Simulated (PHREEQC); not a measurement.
A solution holds 0.27 mol H3PO4, 0.0096 mol Na2SO4 and 0.06 mol NaCl per kg of water, at 25 °C. Closed to the air; pH follows from the charge balance.

Equilibrium calculation in PHREEQC: ion-association model, wateq4f.dat.

Q: Give the saturation index SI = log(IAP/K) of Mirabilite (Na2SO4:10H2O), Halite (NaCl), before anything precipitates. Which could form?

A: Mirabilite -4.29; Halite -4.15. All of them are undersaturated. (pH 1.42.)

H3PO4, which wateq4f.dat lacks, is added to it with the constant of phreeqc.dat.
